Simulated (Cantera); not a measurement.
Source: NASA polynomial tables (part measured, part estimated), evaluated in Cantera. Values are per mole of reaction as written; species without (g) are pure solids or liquids, kept so even where they would boil at 1 bar.

**Question.** Between 300 and 1775 K, where is each reaction favourable under standard conditions?
- 2 H2S(g) + 3 Ni ⇌ Ni3S2 + 2 H2(g)
- 4 H(g) + Ni3S2 ⇌ 2 H2S(g) + 3 Ni

**Answer.** 
- 2 H2S(g) + 3 Ni ⇌ Ni3S2 + 2 H2(g): ΔG° is -144 kJ at 300 K and -121 kJ at 1775 K; it stays negative (K > 1). ΔH° is -88 kJ and ΔS° 18 J/K at 1775 K.
- 4 H(g) + Ni3S2 ⇌ 2 H2S(g) + 3 Ni: ΔG° is -669 kJ at 300 K and -360 kJ at 1775 K; it stays negative (K > 1). ΔH° is -816 kJ and ΔS° -257 J/K at 1775 K.
